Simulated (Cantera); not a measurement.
An adiabatic, constant-pressure homogeneous reactor starts with C₂H₄ : O₂ : N₂ = 1 : 1.36 : 16.4 (molar parts), at 1350 K and 101000 Pa. Integrator tolerance rtol = 1e-08.

Computed with Cantera and GRI-Mech 3.0 (53 species, 325 reactions). GRI-Mech 3.0 was tuned for natural gas; its chemistry of ethylene as a main component is partial and can be far from experiment.

| quantity | before | after |
|---|---|---|
| time of steepest temperature rise | 0.102 ms | 0.202 ms |
| temperature at 0.100 s | 1967 K | 1902 K |
| equilibrium temperature | 1966 K | 1895 K |
| x(C₂H₄) at 0.100 s | 2.96e-7 (gas-phase equilibrium <1e-12) | 2.43e-6 (gas-phase equilibrium <1e-12) |
| x(O₂) at 0.100 s | 7.49e-9 (gas-phase equilibrium 7.42e-9) | 3.17e-9 (gas-phase equilibrium 2.26e-9) |
| x(C₂H) at 0.100 s | 2.99e-8 (gas-phase equilibrium <1e-12) | 8.84e-8 (gas-phase equilibrium <1e-12) |
| x(NO₂) at 0.100 s | 1.38e-11 (gas-phase equilibrium <1e-12) | 3.85e-12 (gas-phase equilibrium <1e-12) |
| x(HO₂) at 0.100 s | 3.47e-12 (gas-phase equilibrium 3.33e-12) | 1.57e-12 (gas-phase equilibrium <1e-12) |

**Question.** What was changed between the two runs?
A) C2H4 1 to 1.4 parts
B) initial temperature 1350 to 1275 K
C) C2H4 1 to 1.6 parts
D) O2 1.36 to 2.8 parts

**Answer.** B, initial temperature 1350 to 1275 K
